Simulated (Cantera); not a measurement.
A Cantera script and what it prints.

```python
import numpy as np
import cantera as ct

gas_names = """
    H2 H2O
""".split()
cond_names = """
    V2O4(I) V2O4(II) V2O4(L) VO(s) VO(L)
""".split()


# ... load() reads the species with a 1 bar reference pressure and builds the phases ...
species = {s.name: s for s in load("nasa_gas.yaml", gas_names) + load("nasa_condensed.yaml", cond_names)}
# Each term lists the table entries of one substance; the one whose range holds T is used.
reactions = {
    '2 H2(g) + V2O4 = 2 H2O(g) + 2 VO':
        [(-2, ['H2']), (-1, ['V2O4(I)', 'V2O4(II)', 'V2O4(L)']), (2, ['H2O']), (2, ['VO(s)', 'VO(L)'])],
}


def pick(names, T):
    return next(species[n] for n in names if species[n].thermo.min_temp <= T <= species[n].thermo.max_temp)


results = []
for label, terms in reactions.items():
    print(label)
    print("     T/K   dH/kJ  dS/(J/K)   dG/kJ   log10 K")
    for T in [773, 873, 973, 1073, 1173, 1273]:
        used = [(nu, pick(names, T)) for nu, names in terms]
        dH = sum(nu * s.thermo.h(T) for nu, s in used) / 1e6
        dS = sum(nu * s.thermo.s(T) for nu, s in used) / 1e3
        dG = dH - T * dS / 1e3
        logK = -dG * 1e6 / (ct.gas_constant * T * np.log(10))
        results.append((label, T, dH, dS, dG, logK, [s.name for _, s in used]))
        print(f"{T:8g} {dH:8.1f} {dS:8.1f} {dG:8.1f} {logK:8.2f}")
```

It prints:

```
2 H2(g) + V2O4 = 2 H2O(g) + 2 VO
     T/K   dH/kJ  dS/(J/K)   dG/kJ   log10 K
     773     58.9     40.5     27.5    -1.86
     873     56.6     37.8     23.6    -1.41
     973     54.6     35.7     19.9    -1.07
    1073     52.9     34.0     16.4    -0.80
    1173     51.5     32.8     13.1    -0.58
    1273     50.4     31.8      9.9    -0.41
```

Source: NASA polynomial tables (part measured, part estimated), evaluated in Cantera. VO: taken at fixed stoichiometry. Condensed species are held in their standard states even where they would react or evaporate.
